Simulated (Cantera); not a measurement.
Charge: 1 mol Ti(OiPr)₄, 19 mol NH₃, 50 mol N₂, at 1123.15 K and 13.3 mbar.

Method: chemical equilibrium by Gibbs-energy minimisation in Cantera with the NASA 1993 tables (ideal gas, pure condensed phases). Candidate condensed phases: C, C₆H₆, C₇H₈, C₈H₁₈, H₂O, Ti, TiC, TiN, TiO, TiO₂, Ti₂O₃, Ti₃O₅, Ti₄O₇; 139 gas species. The feed counts by its element totals alone. TiN: taken at fixed stoichiometry. Rates play no part.

Base state: N₂ 0.559, H₂ 0.403, CO 0.0379, CH₄ 6.34e-5, HCN 1.42e-5, H₂O 1.34e-5 (mole fractions); condensed: C(graphite) + TiN(s).

Task: What changes in the equilibrium state with this change: temperature from 1123.15 K to 1750 K?

Result: 
| species | before | after |
|---|---|---|
| N₂ | 0.559 | 0.560 |
| H₂ | 0.403 | 0.399 |
| CO | 0.0379 | 0.0377 |
| HCN | 1.42e-5 | 0.00226 |
| H | 2.35e-7 | 0.00127 |
| C₂H₂ (acetylene) | 8.89e-9 | 4.58e-5 |
| HNC | 4.68e-8 | 7.63e-5 |
| H₂O | 1.34e-5 | 7.38e-8 |
| CH₄ | 6.34e-5 | 1.94e-6 |
| C(graphite), mol | 7.99 | 6.74 |
| TiN(s), mol | 1.00 | 0 |
| TiC(s), mol | 0 | 1.00 |
TiC: taken at fixed stoichiometry.

Task: What changes in the equilibrium state with this change: temperature from 1123.15 K to 1575 K?

Result: 
```csv
species,before,after
N₂,0.559,0.561
H₂,0.403,0.400
CO,0.0379,0.0377
HCN,1.42e-5,0.000829
H,2.35e-7,0.000228
HNC,4.68e-8,1.76e-5
"C(graphite), mol",7.99,6.91
"TiN(s), mol",1.00,0
"TiC(s), mol",0,1.00
```
TiC: taken at fixed stoichiometry.
